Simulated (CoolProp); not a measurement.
A single-stage vapour-compression cycle with the fluid: evaporating at 241.15 K (dew point), condensing at 266.15 K (bubble point), superheat 0 K, subcooling 2 K, compressor efficiency 0.6, no pressure losses. The same conditions are run with several fluids, on thermodynamics alone (safety and materials aside).

Computed with CoolProp (reference Helmholtz-energy equation of state of each fluid (hydrogen sulfide: Lemmon 2006; CH3F (R41): Lemmon 2006; dimethyl ether: Wu 2011; R1123: Akasaka 2020; ethylene: Smukala 2000; C2F6 (R116): Lemmon 2006)).

```tsv
fluid	cooling COP	pressure ratio	discharge temperature (K)	refrigerating effect (kJ/kg)	volumetric capacity (kJ/m³)
hydrogen sulfide	5.23	2.37	331.4	464	2950
CH3F (R41)	5.02	2.19	308.6	357	5460
dimethyl ether	5.39	2.83	300.4	421	731
R1123	5.16	2.36	288.8	171	2860
ethylene	4.26	1.90	293.1	258	8820
C2F6 (R116)	4.47	2.14	272.2	65.5	3920
```
